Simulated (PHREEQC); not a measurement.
A solution holds 0.011 mol H3PO4, 0.062 mol H2SO4 and 1e-06 mol H4SiO4 per kg of water, at 25 °C. Closed to the air; pH follows from the charge balance.

Equilibrium calculation in PHREEQC: ion-association model, phreeqc.dat.

**Question.** Give the saturation index SI = log(IAP/K) of SiO2(a) (SiO2), Quartz (SiO2), Chalcedony (SiO2), before anything precipitates. Which could form?

**Answer.** SiO2(a) -3.28; Quartz -2.01; Chalcedony -2.44. All of them are undersaturated. (pH 1.19.)
